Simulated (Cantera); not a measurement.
Premixed flame

A freely propagating, adiabatic, planar premixed flame of C₂H₆ : O₂ : N₂ = 1 : 3.18 : 14.6 (molar parts), unburnt at 398 K and 1.01 bar; mixture-averaged transport, grid criteria slope 0.08 and curve 0.16, no radiation.

Detailed kinetics in Cantera: GRI-Mech 3.0 (53 species, 325 reactions). Burning velocities carry a grid error of a few per cent, more on coarse grids.

```csv
z (mm),T (K),u (m/s),x C₂H₆,x O₂,x CH₃,x H₂O₂,x CO,x C₂H₄
-1.27,398,0.478,0.0532,0.169,<1e-8,5.03e-8,3.85e-6,1.73e-7
-0.849,400,0.481,0.0531,0.169,<1e-8,6.93e-7,5.30e-5,3.38e-6
-0.637,410,0.494,0.0529,0.168,<1e-8,3.98e-6,0.000310,2.67e-5
-0.425,480,0.583,0.0514,0.162,3.88e-8,2.73e-5,0.00240,0.000310
-0.212,888,1.10,0.0367,0.126,9.24e-5,9.09e-5,0.0174,0.00314
-0.106,1289,1.63,0.0167,0.0872,0.00131,4.97e-5,0.0354,0.00518
0,1662,2.14,0.00115,0.0449,0.00175,1.49e-6,0.0540,0.00238
0.106,1812,2.33,2.88e-6,0.0210,0.000139,2.75e-7,0.0531,0.000104
0.212,1855,2.37,<1e-8,0.0128,5.79e-6,2.41e-7,0.0447,1.38e-6
0.425,1900,2.42,<1e-8,0.00860,1.68e-8,1.98e-7,0.0362,<1e-8
0.849,1953,2.48,<1e-8,0.00641,<1e-8,1.44e-7,0.0324,<1e-8
1.70,2009,2.54,<1e-8,0.00445,<1e-8,9.60e-8,0.0305,<1e-8
3.40,2059,2.59,<1e-8,0.00264,<1e-8,5.92e-8,0.0287,<1e-8
```
x: mole fraction of selected species; z is measured from the peak of heat release.

```
Property                     Result
------------------------  ---------
laminar burning velocity  47.7 cm/s
thermal thickness          0.425 mm
peak x(CH₃)                 0.00232
peak x(H₂O₂)                9.12e-5
peak x(CO)                   0.0561
peak x(C₂H₄)                0.00521
```
